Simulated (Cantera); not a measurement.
Ignition delay

Mixture: 2.29 % C2H4, 15.3 % O2, 82.4 % N2, equivalence ratio 0.45, at 13.0 bar, adiabatic and at constant volume. Ignition delay is the time to a rise of 400 K.

Computed with Cantera and GRI-Mech 3.0 (53 species, 325 reactions). GRI-Mech 3.0 was tuned for natural gas; its chemistry of ethylene as a main component is partial and can be far from experiment. The pressure lies above the range GRI-Mech 3.0 was tuned for (to about 10 atm).

| T0 (K) | delay (ms) |
|---|---|
| 1100 | 14.2 |
| 1200 | 1.31 |
| 1300 | 0.143 |
| 1400 | 0.0221 |
| 1500 | 0.00774 |
| 1600 | 0.00419 |

```
Item                                                    Result
--------------------------------------------------  ----------
apparent activation energy between 1400 and 1600 K  150 kJ/mol
```
